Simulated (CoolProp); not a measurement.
Vapour-liquid equilibrium of R125 (1) + CF3OCH3 (HFE-143m) (2) at -7.65 °C; x and y are mole fractions of (1).

Values from CoolProp's multi-fluid Helmholtz-energy mixture model, Lemmon 2005 and Akasaka 2012; pair parameters Bell 2016.

Task: Give the bubble pressure and the first vapour's composition at x = 0.15, 0.75, 0.85. Is there an azeotrope?

Result: x = 0.15: 0.2373 MPa, y = 0.294; x = 0.75: 0.4345 MPa, y = 0.880; x = 0.85: 0.4694 MPa, y = 0.932. No azeotrope shows between x = 0.05 and 0.95.

Pair parameters are fitted to limited data, so mixtures are less certain than the pure fluids.
